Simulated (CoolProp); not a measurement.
A simple Rankine cycle with CF3OCH3 (HFE-143m): condensing at 309.15 K, boiler at 2.58 MPa, turbine inlet 362.5 K, turbine efficiency 0.8, pump efficiency 0.8, no recuperator. Each further row changes one setting.

The numbers come from the reference Helmholtz-energy equation of state, Akasaka 2012 in CoolProp.

```csv
case,thermal efficiency (%),net work (kJ/kg),heat in (kJ/kg),turbine exit temperature (K),volume ratio over the turbine
as stated,8.8,16.4,187,311.7,4.04
turbine inlet 382.5 K,9.1,20.1,221,337.9,3.66
condensing temperature 301.15 K,10.0,19.9,199,304.6,5.10
boiler pressure 1.81 MPa,6.8,14.3,209,332.7,2.45
turbine efficiency 0.7,7.5,14.1,187,313.7,4.09
```
